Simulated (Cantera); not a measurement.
Input: 1 mol CH₃OH, 0.15 mol NH₃, 10 mol H₂, at 2675 K and 0.110 bar.

These are equilibrium values from Cantera (NASA tables, ideal gas, pure condensed phases), not measurements of a reactor. Candidate condensed phases: C, C₆H₆, C₇H₈, C₈H₁₈, H₂O; 136 gas species. Equilibrium is a limit: real reactors are often held back by kinetics, nucleation or transport.

Base state: H₂ 0.787, H 0.138, CO 0.0700, N₂ 0.00524, H₂O 2.73e-5, HCN 2.46e-5 (mole fractions); condensed: gas only.

Question: What changes in the equilibrium state with this change: CH₃OH replaced by C₂H₄?

Answer: 
| species | before | after |
|---|---|---|
| H₂ | 0.787 | 0.831 |
| H | 0.138 | 0.142 |
| C₂H₂ (acetylene) | 2.19e-7 | 0.0179 |
| CO | 0.0700 | 0 |
| C₄H₂ | <1e-9 | 0.000160 |
| C₂H | 3.90e-9 | 0.000310 |
| C(graphite), mol | 0 | 1.43 |
